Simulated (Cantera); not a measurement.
## Thermodynamics of silicon carbide growth, feed SiH2Cl2 + C2H2 + H2

A closed system holds: 1 mol SiH2Cl2, 0.012 mol C2H2, 470 mol H2.

Cantera equilibrium calculation (NASA polynomials, part measured and part estimated; ideal gas, pure solids and liquids). Candidate condensed phases: C, C6H6, C7H8, C8H18, Si, SiC; 109 gas species. Mutual solubility and eutectic melting of coexisting phases are not modelled. The tables' values for SiCl3 are old estimates. Kinetics and transport are ignored.

Map the stable condensed phases over T = 1025, 1125, 1225, 1325, 1425, 1525, 1625, 1725, 1825, 1925, 2025, 2125 K and P in Pa = 100, 320, 1000, 3200, 10000, 32000, 100000.


```
T in K \ P in Pa
            100    320   1000   3200  10000  32000 100000
   2125       A      A      A      A      A      B      B
   2025       A      A      A      A      C      C      C
   1925       A      A      D      C      C      C      C
   1825       D      C      C      C      C      C      C
   1725       C      C      C      C      C      C      C
   1625       C      C      C      C      C      C      C
   1525       C      C      C      C      C      C      C
   1425       C      C      C      C      C      C      C
   1325       C      C      C      C      C      C      C
   1225       C      C      C      C      C      C      C
   1125       C      C      C      C      C      C      C
   1025       C      C      C      C      C      C      C
```
A: gas only; B: Si; C: Si + SiC; D: SiC.
